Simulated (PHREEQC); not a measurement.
Synthetic water in mg/kgw, 20 °C, pH 3.22, pe 11.7:

```tsv
constituent	mg/kgw
Na	437
K	91.9
Ca	278
Mg	342
Cl	619
S(6) as SO4	3010
Si as SiO2	73.1
Sr	41.6
Pb	2.9
Li	6.05
N(5) as NO3	4.32
Al	194
```

Na is adjusted to close the charge balance.
Valence states are taken as typed.

The numbers come from PHREEQC with the ion-association model, phreeqc.dat.

The ionic strength is 0.0853 mol/kgw and the density comes out as 1.003 g/cm³. The total alkalinity is -1.15 meq/kg.

| species | molality | activity | log γ |
|---|---|---|---|
| Cl- | 0.0175 | 0.0136 | -0.108 |
| SO4-2 | 0.0161 | 0.00637 | -0.403 |
| Na+ | 0.0109 | 0.00870 | -0.099 |
| Mg+2 | 0.00909 | 0.00388 | -0.370 |
| AlSO4+ | 0.00508 | 0.00401 | -0.103 |
| MgSO4 | 0.00498 | 0.00508 | 0.009 |
| Ca+2 | 0.00481 | 0.00198 | -0.385 |
| K+ | 0.00226 | 0.00176 | -0.109 |
| CaSO4 | 0.00212 | 0.00216 | 0.009 |

No solid was allowed to form. Examples of supersaturated solids here: Celestite, Quartz (slow to form). Others may be too.
